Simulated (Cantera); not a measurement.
A Cantera script and what it prints.

```python
import numpy as np
import cantera as ct

gas_names = """
    O2 CL2
""".split()
cond_names = """
    Mg(L) MgCL2(L) MgO(s)
""".split()


# ... load() reads the species with a 1 bar reference pressure and builds the phases ...
species = {s.name: s for s in load("nasa_gas.yaml", gas_names) + load("nasa_condensed.yaml", cond_names)}
T = 1525
g = {n: (s.thermo.h(T) - T * s.thermo.s(T)) / (ct.gas_constant * T * np.log(10)) for n, s in species.items()}
valid = cond_names  # the entries whose range holds T


def stable(la, lb):
    # potentials (over RT ln 10) of the two non-metals from log10 p(O2) and log10 p(CL2) in bar
    mu = {}
    mu["O"] = (g["O2"] + la) / 2
    mu["Cl"] = (g["CL2"] + lb) / 2
    cost = {}
    for n in valid:
        c = species[n].composition
        cost[n] = (g[n] - sum(c.get(e, 0) * m for e, m in mu.items())) / c["Mg"]
    return min(cost, key=cost.get)


results = []
for lb in [0, -1.2, -2.5, -3.8, -5, -6.2, -7.5, -8.8, -10]:
    row = [stable(la, lb) for la in [-11, -10.5, -9.9, -9.4, -8.8, -8.3, -7.7, -7.2, -6.6, -6.1, -5.5, -5, -4.5, -3.9, -3.4, -2.8, -2.3, -1.7, -1.2, -0.6, -0.1, 0.5, 1]]
    results.append(row)
    print(f"{lb:6.1f}  " + " ".join(f"{valid.index(n):x}" for n in row))
print("key: " + ", ".join(f"{i:x} {n}" for i, n in enumerate(valid)))
```

It prints:

```
   0.0  1 1 1 1 1 1 1 1 1 1 1 1 1 1 1 1 1 1 1 1 2 2 2
  -1.2  1 1 1 1 1 1 1 1 1 1 1 1 1 1 1 2 2 2 2 2 2 2 2
  -2.5  1 1 1 1 1 1 1 1 1 1 1 2 2 2 2 2 2 2 2 2 2 2 2
  -3.8  1 1 1 1 1 1 2 2 2 2 2 2 2 2 2 2 2 2 2 2 2 2 2
  -5.0  1 1 2 2 2 2 2 2 2 2 2 2 2 2 2 2 2 2 2 2 2 2 2
  -6.2  2 2 2 2 2 2 2 2 2 2 2 2 2 2 2 2 2 2 2 2 2 2 2
  -7.5  2 2 2 2 2 2 2 2 2 2 2 2 2 2 2 2 2 2 2 2 2 2 2
  -8.8  2 2 2 2 2 2 2 2 2 2 2 2 2 2 2 2 2 2 2 2 2 2 2
 -10.0  2 2 2 2 2 2 2 2 2 2 2 2 2 2 2 2 2 2 2 2 2 2 2
key: 0 Mg(L), 1 MgCL2(L), 2 MgO(s)
```

Source: NASA polynomial tables (part measured, part estimated), evaluated in Cantera. Not in the tables: oxide halides.
